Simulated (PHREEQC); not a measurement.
Part of a PHREEQC output (ion-association model, phreeqc.dat) (species under 1e-09 mol/kgw left out):

```
Initial solution 1.

-----------------------------Solution composition------------------------------

	Elements           Molality       Moles

	Cl                2.400e-01   2.400e-01
	Fe(2)             3.400e-01   3.400e-01
	S(6)              3.400e-01   3.400e-01

----------------------------Description of solution----------------------------

                                       pH  =   1.239      Charge balance
                                       pe  =   4.000
    Specific Conductance (µS/cm,  25°C)  = 47863
                        Density (g/cm³)  =   1.04866
                               Volume (L)  =   1.01120
                        Activity of water  =   0.986
                 Ionic strength (mol/kgw)  =   7.855e-01
                       Mass of water (kg)  =   1.000e+00
                 Total alkalinity (eq/kg)  =  -2.400e-01
                       Temperature (°C)  =  25.00
                  Electrical balance (eq)  =  -2.518e-10
 Percent error, 100*(Cat-|An|)/(Cat+|An|)  =  -0.00
                               Iterations  =  11
                                  Total H  = 1.112524e+02
                                  Total O  = 5.686622e+01

----------------------------Distribution of species----------------------------

                                               Log       Log       Log    mole V
   Species          Molality    Activity  Molality  Activity     Gamma  cm³/mol

   H+              7.682e-02   5.762e-02    -1.115    -1.239    -0.125      0.00
   H2O             5.551e+01   9.857e-01     1.744    -0.006     0.000     18.07
Cl            2.400e-01
   Cl-             2.294e-01   1.426e-01    -0.639    -0.846    -0.206     18.85
   FeCl+           1.058e-02   8.036e-03    -1.976    -2.095    -0.119     (0)
Fe(2)         3.400e-01
   Fe+2            1.858e-01   4.082e-02    -0.731    -1.389    -0.658    -20.62
   FeSO4           8.989e-02   1.077e-01    -1.046    -0.968     0.079     18.97
   FeHSO4+         5.372e-02   4.080e-02    -1.270    -1.389    -0.119     (0)
   FeCl+           1.058e-02   8.036e-03    -1.976    -2.095    -0.119     (0)
S(6)          3.400e-01
   HSO4-           1.095e-01   8.314e-02    -0.961    -1.080    -0.119     41.02
   FeSO4           8.989e-02   1.077e-01    -1.046    -0.968     0.079     18.97
   SO4-2           8.693e-02   1.484e-02    -1.061    -1.829    -0.768     17.74
   FeHSO4+         5.372e-02   4.080e-02    -1.270    -1.389    -0.119     (0)

------------------------------Saturation indices-------------------------------

  Phase               SI** log IAP   log K(298 K,   1 atm)

  H2(g)           -10.53    -13.63   -3.10  H2
  H2O(g)           -1.51     -0.01    1.50  H2O
  Melanterite      -1.05     -3.26   -2.21  FeSO4:7H2O
  O2(g)           -62.24    -65.13   -2.89  O2

**For a gas, SI = log10(fugacity). Fugacity = pressure * phi / 1 atm.
  For ideal gases, phi = 1.
```

Q: What share of the Cl does its main species hold, and what mean charge does dissolved Cl carry?

A: Cl- holds 96 % of the Cl; over all its species the charge per Cl is -0.91.

No solid was allowed to form. Caution: at this ionic strength the ion-association model is outside its range; a Pitzer model would be the better tool where its parameters exist. Rows of some solids may be left out of the saturation table. The pe isn't typed and stays at its default of 4, so the indices of metals, sulfur and redox gases mean little. The printed conductance leaves out ions that have no diffusion coefficient in the database.
